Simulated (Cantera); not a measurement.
Input: 1 mol SiHCl₃, a varied amount of CH₄, 28 mol H₂, equilibrated at 100 Torr.

Points: T (K) = 900, 975, 1050, 1125, 1200, 1275, 1350, 1425, 1500, 1575, 1650, 1725; n(CH4) (mol) = 0.064, 0.19, 0.32, 0.44, 0.57, 0.7, 0.82, 0.95, 1.1, 1.2.

Cantera's Mixture.equilibrate('TP', solver="vcs", rtol=1e-11, max_steps=5000) on the NASA tables stopped like this:

```
ERROR: FAILURE its = 5001!

*******************************************************************************
CanteraError thrown by MultiPhase::equilibrate:
VCS solver failed. Return code: -1
*******************************************************************************
```

What got this run through?

Several could match; the one computed here: The failure is numerical, not chemical. The same input converged with solver="gibbs", rtol=1e-10, max_steps=50000, and the result passed a check of the equilibrium conditions:
```
    900      0.064  Si(cr) + SiC(b)
    900       0.19  Si(cr) + SiC(b)
    900       0.32  SiC(b)
    900       0.44  SiC(b)
    900       0.57  SiC(b)
    900        0.7  SiC(b)
    900       0.82  SiC(b)
    900       0.95  SiC(b)
    900        1.1  SiC(b)
    900        1.2  SiC(b)
    975      0.064  Si(cr) + SiC(b)
    975       0.19  Si(cr) + SiC(b)
    975       0.32  SiC(b)
    975       0.44  SiC(b)
    975       0.57  SiC(b)
    975        0.7  SiC(b)
    975       0.82  SiC(b)
    975       0.95  SiC(b)
    975        1.1  SiC(b)
    975        1.2  C(gr) + SiC(b)
   1050      0.064  Si(cr) + SiC(b)
   1050       0.19  Si(cr) + SiC(b)
   1050       0.32  SiC(b)
   1050       0.44  SiC(b)
   1050       0.57  SiC(b)
   1050        0.7  SiC(b)
   1050       0.82  SiC(b)
   1050       0.95  SiC(b)
   1050        1.1  C(gr) + SiC(b)
   1050        1.2  C(gr) + SiC(b)
   1125      0.064  Si(cr) + SiC(b)
   1125       0.19  Si(cr) + SiC(b)
   1125       0.32  Si(cr) + SiC(b)
   1125       0.44  SiC(b)
   1125       0.57  SiC(b)
   1125        0.7  SiC(b)
   1125       0.82  SiC(b)
   1125       0.95  SiC(b)
   1125        1.1  C(gr) + SiC(b)
   1125        1.2  C(gr) + SiC(b)
   1200      0.064  Si(cr) + SiC(b)
   1200       0.19  Si(cr) + SiC(b)
   1200       0.32  Si(cr) + SiC(b)
   1200       0.44  Si(cr) + SiC(b)
   1200       0.57  SiC(b)
   1200        0.7  SiC(b)
   1200       0.82  SiC(b)
   1200       0.95  SiC(b)
   1200        1.1  C(gr) + SiC(b)
   1200        1.2  C(gr) + SiC(b)
   1275      0.064  Si(cr) + SiC(b)
   1275       0.19  Si(cr) + SiC(b)
   1275       0.32  Si(cr) + SiC(b)
   1275       0.44  Si(cr) + SiC(b)
   1275       0.57  SiC(b)
   1275        0.7  SiC(b)
   1275       0.82  SiC(b)
   1275       0.95  SiC(b)
   1275        1.1  C(gr) + SiC(b)
   1275        1.2  C(gr) + SiC(b)
   1350      0.064  Si(cr) + SiC(b)
   1350       0.19  Si(cr) + SiC(b)
   1350       0.32  Si(cr) + SiC(b)
   1350       0.44  Si(cr) + SiC(b)
   1350       0.57  SiC(b)
   1350        0.7  SiC(b)
   1350       0.82  SiC(b)
   1350       0.95  SiC(b)
   1350        1.1  C(gr) + SiC(b)
   1350        1.2  C(gr) + SiC(b)
   1425      0.064  Si(cr) + SiC(b)
   1425       0.19  Si(cr) + SiC(b)
   1425       0.32  Si(cr) + SiC(b)
   1425       0.44  Si(cr) + SiC(b)
   1425       0.57  SiC(b)
   1425        0.7  SiC(b)
   1425       0.82  SiC(b)
   1425       0.95  SiC(b)
   1425        1.1  C(gr) + SiC(b)
   1425        1.2  C(gr) + SiC(b)
   1500      0.064  Si(cr) + SiC(b)
   1500       0.19  Si(cr) + SiC(b)
   1500       0.32  Si(cr) + SiC(b)
   1500       0.44  Si(cr) + SiC(b)
   1500       0.57  SiC(b)
   1500        0.7  SiC(b)
   1500       0.82  SiC(b)
   1500       0.95  SiC(b)
   1500        1.1  C(gr) + SiC(b)
   1500        1.2  C(gr) + SiC(b)
   1575      0.064  Si(cr) + SiC(b)
   1575       0.19  Si(cr) + SiC(b)
   1575       0.32  Si(cr) + SiC(b)
   1575       0.44  Si(cr) + SiC(b)
   1575       0.57  SiC(b)
   1575        0.7  SiC(b)
   1575       0.82  SiC(b)
   1575       0.95  SiC(b)
   1575        1.1  C(gr) + SiC(b)
   1575        1.2  C(gr) + SiC(b)
   1650      0.064  Si(cr) + SiC(b)
   1650       0.19  Si(cr) + SiC(b)
   1650       0.32  Si(cr) + SiC(b)
   1650       0.44  Si(cr) + SiC(b)
   1650       0.57  SiC(b)
   1650        0.7  SiC(b)
   1650       0.82  SiC(b)
   1650       0.95  SiC(b)
   1650        1.1  C(gr) + SiC(b)
   1650        1.2  C(gr) + SiC(b)
   1725      0.064  Si(L) + SiC(b)
   1725       0.19  Si(L) + SiC(b)
   1725       0.32  Si(L) + SiC(b)
   1725       0.44  Si(L) + SiC(b)
   1725       0.57  SiC(b)
   1725        0.7  SiC(b)
   1725       0.82  SiC(b)
   1725       0.95  SiC(b)
   1725        1.1  C(gr) + SiC(b)
   1725        1.2  C(gr) + SiC(b)
```

The gas is ideal and each condensed phase is pure. Mutual solubility and eutectic melting of coexisting phases are not modelled. The tables' values for SiCl3 are old estimates.
